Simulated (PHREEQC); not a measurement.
Dissolve 0.025 mol/kgw HCl, 0.16 mol/kgw Al2(SO4)3 and 7.1e-05 mol/kgw Fe2(SO4)3 at 35 °C. Closed to the air; pH follows from the charge balance.

Equilibrium calculation in PHREEQC: ion-association model, phreeqc.dat.

Question: Give the saturation index SI = log(IAP/K) of Hematite (Fe2O3), Gibbsite (Al(OH)3), Goethite (FeOOH), before anything precipitates. Which could form?

Answer: Hematite +4.92; Gibbsite -3.62; Goethite +1.43. Supersaturated: Hematite, Goethite. (pH 2.19.)

A positive SI says that a solid can form, not how fast.
